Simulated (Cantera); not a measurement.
Standard-state values (1 bar) from the NASA 1993 polynomials, evaluated with Cantera. Values are per mole of reaction as written; species without (g) are pure solids or liquids, kept so even where they would boil at 1 bar. ZrN: taken at fixed stoichiometry.

Question: Between 1798 and 2998 K, where is each reaction favourable under standard conditions?
- 2 Zr + N₂O(g) + H₂O(g) = 2 OH(g) + 2 ZrN

Answer: 
- 2 Zr + N₂O(g) + H₂O(g) = 2 OH(g) + 2 ZrN: ΔG° is -440 kJ at 1798 K and -399 kJ at 2998 K; it stays negative (K > 1). ΔH° is -519 kJ and ΔS° -40 J/K at 2998 K.
